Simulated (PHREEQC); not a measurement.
PHREEQC input (ion-association model, wateq4f.dat):

```
SOLUTION_SPECIES
  PO4-3 + 3H+ = H3PO4  # constants of phreeqc.dat
    -log_k 21.721
    -delta_h -10.1 kJ
SOLUTION 1
  temp 25
  units mmol/kgw
  pH 7 charge
  P 1.11
  K 0.26
  S(6) 0.11
  Ni 0.11
  C(4) 1 CO2(g) -3.4
END
```

Output (species under 1e-12 mol/kgw left out):

```
Initial solution 1.

-----------------------------Solution composition------------------------------

	Elements           Molality       Moles

	C(4)              1.356e-05   1.356e-05  Equilibrium with CO2(g)
	K                 2.600e-04   2.600e-04
	Ni                1.100e-04   1.100e-04
	P                 1.110e-03   1.110e-03
	S(6)              1.100e-04   1.100e-04

----------------------------Description of solution----------------------------

                                       pH  =   3.147      Charge balance
                                       pe  =   4.000
                        Activity of water  =   1.000
                 Ionic strength (mol/kgw)  =   1.430e-03
                       Mass of water (kg)  =   1.000e+00
                 Total alkalinity (eq/kg)  =  -8.500e-04
                       Total CO2 (mol/kg)  =   1.356e-05
                       Temperature (°C)  =  25.00
                  Electrical balance (eq)  =   9.871e-16
 Percent error, 100*(Cat-|An|)/(Cat+|An|)  =   0.00
                               Iterations  =  10
                                  Total H  = 1.110155e+02
                                  Total O  = 5.551112e+01

----------------------------Distribution of species----------------------------

                                               Log       Log       Log    mole V
   Species          Molality    Activity  Molality  Activity     Gamma  cm³/mol

   H+              7.423e-04   7.133e-04    -3.129    -3.147    -0.017      0.00
   OH-             1.464e-11   1.403e-11   -10.834   -10.853    -0.018     (0)
   H2O             5.551e+01   1.000e+00     1.744    -0.000     0.000     18.07
C(4)          1.356e-05
   CO2             1.355e-05   1.355e-05    -4.868    -4.868     0.000     (0)
   HCO3-           8.811e-09   8.451e-09    -8.055    -8.073    -0.018     (0)
   NiHCO3+         1.115e-10   1.068e-10    -9.953    -9.971    -0.018     (0)
K             2.600e-04
   K+              2.598e-04   2.490e-04    -3.585    -3.604    -0.018     (0)
   KSO4-           1.575e-07   1.511e-07    -6.803    -6.821    -0.018     (0)
   KHPO4-          4.262e-11   4.088e-11   -10.370   -10.388    -0.018     (0)
Ni            1.100e-04
   Ni+2            1.085e-04   9.158e-05    -3.965    -4.038    -0.073     (0)
   NiSO4           1.541e-06   1.542e-06    -5.812    -5.812     0.000     (0)
   NiHCO3+         1.115e-10   1.068e-10    -9.953    -9.971    -0.018     (0)
   NiOH+           1.849e-11   1.772e-11   -10.733   -10.751    -0.018     (0)
   Ni(SO4)2-2      8.464e-12   7.147e-12   -11.072   -11.146    -0.073     (0)
P             1.110e-03
   H2PO4-          1.008e-03   9.673e-04    -2.996    -3.014    -0.018     (0)
   H3PO4           1.015e-04   1.016e-04    -3.993    -3.993     0.000     (0)
   HPO4-2          9.952e-08   8.420e-08    -7.002    -7.075    -0.073     (0)
   KHPO4-          4.262e-11   4.088e-11   -10.370   -10.388    -0.018     (0)
S(6)          1.100e-04
   SO4-2           1.021e-04   8.633e-05    -3.991    -4.064    -0.073     (0)
   HSO4-           6.244e-06   5.987e-06    -5.205    -5.223    -0.018     (0)
   NiSO4           1.541e-06   1.542e-06    -5.812    -5.812     0.000     (0)
   KSO4-           1.575e-07   1.511e-07    -6.803    -6.821    -0.018     (0)
   Ni(SO4)2-2      8.464e-12   7.147e-12   -11.072   -11.146    -0.073     (0)

------------------------------Saturation indices-------------------------------

  Phase               SI** log IAP   log K(298 K,   1 atm)

  Bunsenite       -10.19      2.26   12.45  NiO
  CO2(g)           -3.40     -4.87   -1.47  CO2
  H2(g)           -14.29    -17.44   -3.15  H2
  H2O(g)           -1.51     -0.00    1.51  H2O
  Morenosite       -5.74     -8.10   -2.36  NiSO4:7H2O
  Ni(OH)2          -8.54      2.26   10.80  Ni(OH)2
  Ni3(PO4)2       -13.36    -44.66  -31.30  Ni3(PO4)2
  Ni4(OH)6SO4     -33.34     -1.34   32.00  Ni4(OH)6SO4
  O2(g)           -54.60    -57.49   -2.89  O2
  Retgersite       -6.06     -8.10   -2.04  NiSO4:6H2O

**For a gas, SI = log10(fugacity). Fugacity = pressure * phi / 1 atm.
  For ideal gases, phi = 1.
```

No solid was allowed to form. H3PO4, which wateq4f.dat lacks, is added to it with the constant of phreeqc.dat. The database has no phosphate complexes of Ni. Rows of some solids may be left out of the saturation table. The pe isn't typed and stays at its default of 4, so the indices of metals, sulfur and redox gases mean little.
